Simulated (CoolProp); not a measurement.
The fluid at 298.15 K and 0.707 MPa expands adiabatically to 0.049 MPa with isentropic efficiency 0.8. The same conditions are run with several fluids, on thermodynamics alone (safety and materials aside).

Values from CoolProp's reference Helmholtz-energy equation of state of each fluid (ammonia: Gao 2020; C2F6 (R116): Lemmon 2006; hydrogen chloride: Thol 2018; CHF3 (R23): Penoncello 2003; R410A: Lemmon 2003). Blends and air are pseudo-pure fits.

Rank ammonia, C2F6 (R116), hydrogen chloride, CHF3 (R23), R410A by work (kJ/kg), highest first.

ammonia (237), hydrogen chloride (101), CHF3 (R23) (57.6), R410A (55.9), C2F6 (R116) (32.9)

| fluid | final temperature (K) | final phase | final density (kg/m³) |
|---|---|---|---|
| ammonia | 226.3 | two-phase, vapour fraction 0.909 | 0.497 |
| C2F6 (R116) | 247.1 | gas | 3.32 |
| hydrogen chloride | 176.3 | two-phase, vapour fraction 0.978 | 1.27 |
| CHF3 (R23) | 202.8 | gas | 2.07 |
| R410A | 209.8 | gas | 2.10 |
